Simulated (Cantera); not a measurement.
Input: 1 mol CH4, a varied amount of NH3, 0.32 mol H2O, at 1048 K and 2.70 bar.

Method: chemical equilibrium by Gibbs-energy minimisation in Cantera with the NASA 1993 tables (ideal gas, pure condensed phases). Candidate condensed phases: C, C6H6, C7H8, C8H18, H2O; 136 gas species. Kinetics and transport are ignored.

x: gas mole fraction; n: condensed amount in mol.

```json
[
 {"n(NH3) (mol)": "0.12", "x H2": "0.763", "x N2": "0.0235", "x CH4": "0.0919", "x CO": "0.0844", "x H2O": "0.0325", "x CO2": "0.00426", "n C(graphite)": "0.539"},
 {"n(NH3) (mol)": "0.16", "x H2": "0.761", "x N2": "0.0304", "x CH4": "0.0912", "x CO": "0.0822", "x H2O": "0.0316", "x CO2": "0.00405", "n C(graphite)": "0.534"},
 {"n(NH3) (mol)": "0.23", "x H2": "0.756", "x N2": "0.0416", "x CH4": "0.0901", "x CO": "0.0786", "x H2O": "0.0300", "x CO2": "0.00370", "n C(graphite)": "0.525"},
 {"n(NH3) (mol)": "0.33", "x H2": "0.750", "x N2": "0.0559", "x CH4": "0.0886", "x CO": "0.0740", "x H2O": "0.0280", "x CO2": "0.00328", "n C(graphite)": "0.511"},
 {"n(NH3) (mol)": "0.47", "x H2": "0.743", "x N2": "0.0731", "x CH4": "0.0870", "x CO": "0.0684", "x H2O": "0.0257", "x CO2": "0.00281", "n C(graphite)": "0.492"},
 {"n(NH3) (mol)": "0.67", "x H2": "0.734", "x N2": "0.0934", "x CH4": "0.0850", "x CO": "0.0618", "x H2O": "0.0229", "x CO2": "0.00229", "n C(graphite)": "0.466"},
 {"n(NH3) (mol)": "0.95", "x H2": "0.725", "x N2": "0.115", "x CH4": "0.0829", "x CO": "0.0544", "x H2O": "0.0199", "x CO2": "0.00177", "n C(graphite)": "…"},
 {"n(NH3) (mol)": "1.3", "x H2": "0.717", "x N2": "0.136", "x CH4": "0.0810", "x CO": "0.0473", "x H2O": "0.0171", "x CO2": "0.00134", "n C(graphite)": "…"},
 {"n(NH3) (mol)": "1.9", "x H2": "0.706", "x N2": "0.161", "x CH4": "0.0787", "x CO": "0.0387", "x H2O": "0.0138", "x CO2": "0.000899", "n C(graphite)": "…"},
 {"n(NH3) (mol)": "2.7", "x H2": "0.698", "x N2": "0.183", "x CH4": "0.0767", "x CO": "0.0312", "x H2O": "0.0110", "x CO2": "0.000582", "n C(graphite)": "…"}
]
```

Task: Complete the blanks.

Result: 
- 0.95, n C(graphite): 0.428
- 1.3, n C(graphite): 0.382
- 1.9, n C(graphite): 0.303
- 2.7, n C(graphite): 0.199
